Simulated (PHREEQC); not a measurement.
PHREEQC input (ion-association model, wateq4f.dat):

```
SOLUTION 1
  temp 20
  units mg/L
  pH 2.36
  pe 11.1
  Na 53.8
  K 6.37
  Ca 159
  Mg 39.5
  Cl 181
  S(6) 886 as SO4
  Zn 0.115
  Cu(2) 0.206
  Al 11.9
  Fe(3) 7.89
  Li 0.231
  O(0) 8.32
END
```

Output:

```
Initial solution 1.

-----------------------------Solution composition------------------------------

	Elements           Molality       Moles

	Al                4.416e-04   4.416e-04
	Ca                3.972e-03   3.972e-03
	Cl                5.112e-03   5.112e-03
	Cu(2)             3.246e-06   3.246e-06
	Fe(3)             1.415e-04   1.415e-04
	K                 1.631e-04   1.631e-04
	Li                3.334e-05   3.334e-05
	Mg                1.627e-03   1.627e-03
	Na                2.343e-03   2.343e-03
	O(0)              5.207e-04   5.207e-04
	S(6)              9.236e-03   9.236e-03
	Zn                1.762e-06   1.762e-06

----------------------------Description of solution----------------------------

                                       pH  =   2.360
                                       pe  =  11.100
                        Activity of water  =   1.000
                 Ionic strength (mol/kgw)  =   2.776e-02
                       Mass of water (kg)  =   1.000e+00
                 Total alkalinity (eq/kg)  =  -6.688e-03
                       Temperature (°C)  =  20.00
                  Electrical balance (eq)  =  -1.680e-03
 Percent error, 100*(Cat-|An|)/(Cat+|An|)  =  -4.82
                               Iterations  =   9
                                  Total H  = 1.110189e+02
                                  Total O  = 5.554369e+01

---------------------------------Redox couples---------------------------------

	Redox couple             pe  Eh (volts)

	O(-2)/O(0)          18.6860      1.0869

----------------------------Distribution of species----------------------------

                                               Log       Log       Log    mole V
   Species          Molality    Activity  Molality  Activity     Gamma  cm³/mol

   H+              4.972e-03   4.365e-03    -2.303    -2.360    -0.057      0.00
   OH-             1.830e-12   1.555e-12   -11.738   -11.808    -0.071     (0)
   H2O             5.551e+01   9.996e-01     1.744    -0.000     0.000     18.05
Al            4.416e-04
   AlSO4+          3.170e-04   2.713e-04    -3.499    -3.567    -0.068     (0)
   Al+3            9.336e-05   2.895e-05    -4.030    -4.538    -0.509     (0)
   Al(SO4)2-       3.099e-05   2.652e-05    -4.509    -4.576    -0.068     (0)
   AlHSO4+2        1.886e-07   1.008e-07    -6.724    -6.997    -0.272     (0)
   AlOH+2          8.632e-08   4.740e-08    -7.064    -7.324    -0.260     (0)
   Al(OH)2+        6.303e-11   5.426e-11   -10.200   -10.266    -0.065     (0)
   Al(OH)3         1.243e-15   1.251e-15   -14.905   -14.903     0.003     (0)
   Al(OH)4-        5.938e-19   5.081e-19   -18.226   -18.294    -0.068     (0)
Ca            3.972e-03
   Ca+2            2.969e-03   1.631e-03    -2.527    -2.788    -0.260     (0)
   CaSO4           9.759e-04   9.821e-04    -3.011    -3.008     0.003     (0)
   CaHSO4+         2.768e-05   2.367e-05    -4.558    -4.626    -0.068     (0)
   CaOH+           7.172e-14   6.197e-14   -13.144   -13.208    -0.063     (0)
Cl            5.112e-03
   Cl-             5.112e-03   4.347e-03    -2.291    -2.362    -0.070     (0)
   FeCl+2          6.493e-07   3.529e-07    -6.188    -6.452    -0.265     (0)
   CuCl+           1.432e-08   1.221e-08    -7.844    -7.913    -0.069     (0)
   FeCl2+          9.417e-09   8.051e-09    -8.026    -8.094    -0.068     (0)
   ZnCl+           7.575e-09   6.459e-09    -8.121    -8.190    -0.069     (0)
   ZnCl2           2.863e-11   2.881e-11   -10.543   -10.540     0.003     (0)
   CuCl2           2.681e-11   2.698e-11   -10.572   -10.569     0.003     (0)
   FeCl3           3.478e-12   3.500e-12   -11.459   -11.456     0.003     (0)
   ZnCl3-          1.598e-13   1.363e-13   -12.796   -12.865    -0.069     (0)
   ZnOHCl          2.263e-14   2.277e-14   -13.645   -13.643     0.003     (0)
   ZnCl4-2         5.248e-16   2.853e-16   -15.280   -15.545    -0.265     (0)
   CuCl3-          4.460e-16   3.803e-16   -15.351   -15.420    -0.069     (0)
   CuCl4-2         1.355e-20   7.366e-21   -19.868   -20.133    -0.265     (0)
Cu(2)         3.246e-06
   Cu+2            2.402e-06   1.339e-06    -5.619    -5.873    -0.254     (0)
   CuSO4           8.299e-07   8.352e-07    -6.081    -6.078     0.003     (0)
   CuCl+           1.432e-08   1.221e-08    -7.844    -7.913    -0.069     (0)
   CuCl2           2.681e-11   2.698e-11   -10.572   -10.569     0.003     (0)
   CuOH+           3.594e-12   3.065e-12   -11.444   -11.514    -0.069     (0)
   Cu(OH)2         1.457e-15   1.466e-15   -14.837   -14.834     0.003     (0)
   CuCl3-          4.460e-16   3.803e-16   -15.351   -15.420    -0.069     (0)
   Cu2(OH)2+2      4.643e-18   2.481e-18   -17.333   -17.605    -0.272     (0)
   CuCl4-2         1.355e-20   7.366e-21   -19.868   -20.133    -0.265     (0)
   Cu(OH)3-        2.366e-26   2.023e-26   -25.626   -25.694    -0.068     (0)
   Cu(OH)4-2       1.730e-36   9.244e-37   -35.762   -36.034    -0.272     (0)
Fe(3)         1.415e-04
   FeSO4+          1.141e-04   9.794e-05    -3.943    -4.009    -0.066     (0)
   Fe+3            1.019e-05   3.158e-06    -4.992    -5.501    -0.509     (0)
   Fe(SO4)2-       7.776e-06   6.649e-06    -5.109    -5.177    -0.068     (0)
   FeOH+2          6.368e-06   3.461e-06    -5.196    -5.461    -0.265     (0)
   FeHSO4+2        2.154e-06   1.151e-06    -5.667    -5.939    -0.272     (0)
   FeCl+2          6.493e-07   3.529e-07    -6.188    -6.452    -0.265     (0)
   Fe(OH)2+        2.514e-07   2.164e-07    -6.600    -6.665    -0.065     (0)
   FeCl2+          9.417e-09   8.051e-09    -8.026    -8.094    -0.068     (0)
   Fe2(OH)2+4      4.876e-09   3.978e-10    -8.312    -9.400    -1.088     (0)
   Fe(OH)3         5.082e-12   5.114e-12   -11.294   -11.291     0.003     (0)
   FeCl3           3.478e-12   3.500e-12   -11.459   -11.456     0.003     (0)
   Fe3(OH)4+5      1.443e-12   2.876e-14   -11.841   -13.541    -1.701     (0)
   Fe(OH)4-        1.011e-18   8.706e-19   -17.995   -18.060    -0.065     (0)
H(0)          1.779e-30
   H2              8.896e-31   8.953e-31   -30.051   -30.048     0.003     (0)
K             1.631e-04
   K+              1.599e-04   1.360e-04    -3.796    -3.866    -0.070     (0)
   KSO4-           3.215e-06   2.768e-06    -5.493    -5.558    -0.065     (0)
Li            3.334e-05
   Li+             3.288e-05   2.841e-05    -4.483    -4.547    -0.063     (0)
   LiSO4-          4.571e-07   3.925e-07    -6.340    -6.406    -0.066     (0)
Mg            1.627e-03
   Mg+2            1.196e-03   6.667e-04    -2.922    -3.176    -0.254     (0)
   MgSO4           4.312e-04   4.340e-04    -3.365    -3.363     0.003     (0)
   MgOH+           4.041e-13   3.502e-13   -12.393   -12.456    -0.062     (0)
Na            2.343e-03
   Na+             2.308e-03   1.978e-03    -2.637    -2.704    -0.067     (0)
   NaSO4-          3.529e-05   3.038e-05    -4.452    -4.517    -0.065     (0)
O(0)          5.207e-04
   O2              2.604e-04   2.620e-04    -3.584    -3.582     0.003     (0)
S(6)          9.236e-03
   SO4-2           5.839e-03   3.165e-03    -2.234    -2.500    -0.266     (0)
   HSO4-           1.411e-03   1.207e-03    -2.851    -2.918    -0.068     (0)
   CaSO4           9.759e-04   9.821e-04    -3.011    -3.008     0.003     (0)
   MgSO4           4.312e-04   4.340e-04    -3.365    -3.363     0.003     (0)
   AlSO4+          3.170e-04   2.713e-04    -3.499    -3.567    -0.068     (0)
   FeSO4+          1.141e-04   9.794e-05    -3.943    -4.009    -0.066     (0)
   NaSO4-          3.529e-05   3.038e-05    -4.452    -4.517    -0.065     (0)
   Al(SO4)2-       3.099e-05   2.652e-05    -4.509    -4.576    -0.068     (0)
   CaHSO4+         2.768e-05   2.367e-05    -4.558    -4.626    -0.068     (0)
   Fe(SO4)2-       7.776e-06   6.649e-06    -5.109    -5.177    -0.068     (0)
   KSO4-           3.215e-06   2.768e-06    -5.493    -5.558    -0.065     (0)
   FeHSO4+2        2.154e-06   1.151e-06    -5.667    -5.939    -0.272     (0)
   CuSO4           8.299e-07   8.352e-07    -6.081    -6.078     0.003     (0)
   ZnSO4           4.898e-07   4.929e-07    -6.310    -6.307     0.003     (0)
   LiSO4-          4.571e-07   3.925e-07    -6.340    -6.406    -0.066     (0)
   AlHSO4+2        1.886e-07   1.008e-07    -6.724    -6.997    -0.272     (0)
   Zn(SO4)2-2      2.468e-08   1.319e-08    -7.608    -7.880    -0.272     (0)
Zn            1.762e-06
   Zn+2            1.240e-06   6.908e-07    -5.907    -6.161    -0.254     (0)
   ZnSO4           4.898e-07   4.929e-07    -6.310    -6.307     0.003     (0)
   Zn(SO4)2-2      2.468e-08   1.319e-08    -7.608    -7.880    -0.272     (0)
   ZnCl+           7.575e-09   6.459e-09    -8.121    -8.190    -0.069     (0)
   ZnCl2           2.863e-11   2.881e-11   -10.543   -10.540     0.003     (0)
   ZnCl3-          1.598e-13   1.363e-13   -12.796   -12.865    -0.069     (0)
   ZnOH+           1.379e-13   1.179e-13   -12.860   -12.928    -0.068     (0)
   ZnOHCl          2.263e-14   2.277e-14   -13.645   -13.643     0.003     (0)
   ZnCl4-2         5.248e-16   2.853e-16   -15.280   -15.545    -0.265     (0)
   Zn(OH)2         4.531e-19   4.560e-19   -18.344   -18.341     0.003     (0)
   Zn(OH)3-        3.862e-28   3.302e-28   -27.413   -27.481    -0.068     (0)
   Zn(OH)4-2       2.242e-38   1.198e-38   -37.649   -37.921    -0.272     (0)

------------------------------Saturation indices-------------------------------

  Phase               SI** log IAP   log K(293 K,   1 atm)

  Al(OH)3(a)       -8.59      2.54   11.13  Al(OH)3
  AlumK            -8.15    -13.41   -5.26  KAl(SO4)2:12H2O
  Alunite          -7.55     -8.32   -0.77  KAl3(SO4)2(OH)6
  Antlerite       -18.97    -10.68    8.29  Cu3(OH)4SO4
  Atacamite       -14.60     -7.03    7.57  Cu2(OH)3Cl
  Basaluminite    -19.75      2.95   22.70  Al4(OH)10SO4
  Bianchite        -6.90     -8.66   -1.76  ZnSO4:6H2O
  Boehmite         -6.40      2.54    8.94  AlOOH
  Brochantite     -27.17    -11.83   15.34  Cu4(OH)6SO4
  Brucite         -15.64      1.54   17.18  Mg(OH)2
  Chalcanthite     -5.72     -8.37   -2.66  CuSO4:5H2O
  Cu(OH)2          -9.98     -1.15    8.83  Cu(OH)2
  CuOCuSO4        -21.50     -9.53   11.97  CuO:CuSO4
  CuSO4           -11.61     -8.37    3.24  CuSO4
  Diaspore         -4.65      2.54    7.19  AlOOH
  Epsomite         -3.50     -5.68   -2.18  MgSO4:7H2O
  Fe(OH)2.7Cl.3     3.20      0.16   -3.04  Fe(OH)2.7Cl0.3
  Fe(OH)3(a)       -3.31      1.58    4.89  Fe(OH)3
  Gibbsite         -5.85      2.54    8.40  Al(OH)3
  Goethite          2.40      1.58   -0.82  FeOOH
  Goslarite        -6.66     -8.66   -2.00  ZnSO4:7H2O
  Gypsum           -0.71     -5.29   -4.58  CaSO4:2H2O
  H2(g)           -26.92    -30.05   -3.13  H2
  H2O(g)           -1.64     -0.00    1.64  H2O
  Halite           -6.64     -5.07    1.57  NaCl
  Hematite          6.78      3.16   -3.62  Fe2O3
  Jarosite(ss)     -1.04    -10.87   -9.83  (K0.77Na0.03H0.2)Fe3(SO4)2(OH)6
  Jarosite-K       -2.39    -11.21   -8.82  KFe3(SO4)2(OH)6
  Jarosite-Na      -5.22    -10.05   -4.83  NaFe3(SO4)2(OH)6
  JarositeH        -5.00     -9.70   -4.70  (H3O)Fe3(SO4)2(OH)6
  Jurbanite        -1.45     -4.68   -3.23  AlOHSO4
  Langite         -29.12    -11.83   17.29  Cu4(OH)6SO4:H2O
  Maghemite        -3.23      3.16    6.39  Fe2O3
  Melanothallite  -14.48    -10.60    3.88  CuCl2
  Mirabilite       -6.56     -7.91   -1.35  Na2SO4:10H2O
  O2(g)            -0.73     -3.58   -2.85  O2
  Portlandite     -21.26      1.93   23.19  Ca(OH)2
  Tenorite         -8.96     -1.15    7.81  CuO
  Thenardite       -7.74     -7.91   -0.17  Na2SO4
  Zincite(c)      -12.85     -1.44   11.41  ZnO
  Zincosite       -11.91     -8.66    3.25  ZnSO4
  Zn(OH)2-a       -13.89     -1.44   12.45  Zn(OH)2
  Zn(OH)2-b       -13.19     -1.44   11.75  Zn(OH)2
  Zn(OH)2-c       -13.64     -1.44   12.20  Zn(OH)2
  Zn(OH)2-e       -12.94     -1.44   11.50  Zn(OH)2
  Zn(OH)2-g       -13.15     -1.44   11.71  Zn(OH)2
  Zn2(OH)2SO4     -17.60    -10.10    7.50  Zn2(OH)2SO4
  Zn2(OH)3Cl      -22.80     -7.60   15.20  Zn2(OH)3Cl
  Zn3O(SO4)2      -38.56    -18.76   19.80  ZnO:2ZnSO4
  Zn4(OH)6SO4     -41.38    -12.98   28.40  Zn4(OH)6SO4
  Zn5(OH)8Cl2     -55.15    -16.65   38.50  Zn5(OH)8Cl2
  ZnCl2           -18.13    -10.88    7.25  ZnCl2
  ZnMetal         -54.58    -28.36   26.22  Zn
  ZnO(a)          -12.75     -1.44   11.31  ZnO
  ZnSO4:H2O        -8.22     -8.66   -0.44  ZnSO4:H2O

**For a gas, SI = log10(fugacity). Fugacity = pressure * phi / 1 atm.
  For ideal gases, phi = 1.
```

This is a speciation only: nothing precipitates in the calculation. Saturation is exceeded, for instance for Hematite (slow to form), Goethite (slow to form); the values hold only as long as no solid forms. Complexes and solids missing from the database can't appear. Rows of some solids may be left out of the saturation table.
